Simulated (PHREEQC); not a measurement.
Part of a PHREEQC output (ion-association model, phreeqc.dat) (species under 1e-09 mol/kgw left out):

```
Initial solution 1.

-----------------------------Solution composition------------------------------

	Elements           Molality       Moles

	Ca                6.100e-03   6.100e-03
	Cl                3.081e-03   3.081e-03
	Cu(2)             1.388e-05   1.388e-05
	F                 4.135e-06   4.135e-06
	K                 4.510e-05   4.510e-05
	Mg                1.109e-04   1.109e-04
	Na                3.457e-05   3.457e-05
	S(6)              1.773e-02   1.773e-02

----------------------------Description of solution----------------------------

                                       pH  =   1.890
                                       pe  =   9.700
    Specific Conductance (µS/cm,  25°C)  = 6642
                        Density (g/cm³)  =   0.99872
                               Volume (L)  =   1.00337
                        Activity of water  =   0.999
                 Ionic strength (mol/kgw)  =   3.933e-02
                       Mass of water (kg)  =   1.000e+00
                 Total alkalinity (eq/kg)  =  -2.183e-02
                       Temperature (°C)  =  25.00
                  Electrical balance (eq)  =  -4.192e-03
 Percent error, 100*(Cat-|An|)/(Cat+|An|)  =  -8.09
                               Iterations  =   5
                                  Total H  = 1.110343e+02
                                  Total O  = 5.557715e+01

----------------------------Distribution of species----------------------------

                                               Log       Log       Log    mole V
   Species          Molality    Activity  Molality  Activity     Gamma  cm³/mol

   H+              1.492e-02   1.288e-02    -1.826    -1.890    -0.064      0.00
   H2O             5.551e+01   9.993e-01     1.744    -0.000     0.000     18.07
Ca            6.100e-03
   Ca+2            4.241e-03   2.132e-03    -2.372    -2.671    -0.299    -17.68
   CaSO4           1.686e-03   1.702e-03    -2.773    -2.769     0.004      7.50
   CaHSO4+         1.726e-04   1.441e-04    -3.763    -3.841    -0.078     (0)
Cl            3.081e-03
   Cl-             3.081e-03   2.556e-03    -2.511    -2.592    -0.081     18.23
   CuCl+           4.001e-08   3.326e-08    -7.398    -7.478    -0.080      0.80
Cu(2)         1.388e-05
   Cu+2            9.446e-06   4.835e-06    -5.025    -5.316    -0.291    -26.17
   CuSO4           4.391e-06   4.430e-06    -5.357    -5.354     0.004     13.09
   CuCl+           4.001e-08   3.326e-08    -7.398    -7.478    -0.080      0.80
F             4.135e-06
   HF              3.889e-06   3.924e-06    -5.410    -5.406     0.004     12.50
   F-              2.455e-07   2.031e-07    -6.610    -6.692    -0.082     -1.16
K             4.510e-05
   K+              4.375e-05   3.624e-05    -4.359    -4.441    -0.082      9.15
   KSO4-           1.358e-06   1.143e-06    -5.867    -5.942    -0.075     34.26
Mg            1.109e-04
   Mg+2            7.224e-05   3.705e-05    -4.141    -4.431    -0.290    -21.37
   MgSO4           3.863e-05   3.898e-05    -4.413    -4.409     0.004      5.84
Na            3.457e-05
   Na+             3.381e-05   2.834e-05    -4.471    -4.548    -0.077     -1.24
   NaSO4-          7.572e-07   6.374e-07    -6.121    -6.196    -0.075     15.21
S(6)          1.773e-02
   SO4-2           9.096e-03   4.488e-03    -2.041    -2.348    -0.307     15.14
   HSO4-           6.733e-03   5.621e-03    -2.172    -2.250    -0.078     40.43
   CaSO4           1.686e-03   1.702e-03    -2.773    -2.769     0.004      7.50
   CaHSO4+         1.726e-04   1.441e-04    -3.763    -3.841    -0.078     (0)
   MgSO4           3.863e-05   3.898e-05    -4.413    -4.409     0.004      5.84
   CuSO4           4.391e-06   4.430e-06    -5.357    -5.354     0.004     13.09
   KSO4-           1.358e-06   1.143e-06    -5.867    -5.942    -0.075     34.26
   NaSO4-          7.572e-07   6.374e-07    -6.121    -6.196    -0.075     15.21

------------------------------Saturation indices-------------------------------

  Phase               SI** log IAP   log K(298 K,   1 atm)

  Fluorite         -5.46    -16.06  -10.60  CaF2
  Gypsum           -0.44     -5.02   -4.58  CaSO4:2H2O
  H2(g)           -23.23    -26.33   -3.10  H2
  H2O(g)           -1.50     -0.00    1.50  H2O
  Halite           -8.71     -7.14    1.57  NaCl
  O2(g)           -36.83    -39.72   -2.89  O2
  Sylvite          -7.93     -7.03    0.90  KCl

**For a gas, SI = log10(fugacity). Fugacity = pressure * phi / 1 atm.
  For ideal gases, phi = 1.
```

Q: What share of the Mg does its main species hold, and what mean charge does dissolved Mg carry?

A: Mg+2 holds 65 % of the Mg; over all its species the charge per Mg is 1.30.

No solid was allowed to form. Complexes and solids missing from the database can't appear. Rows of some solids may be left out of the saturation table.
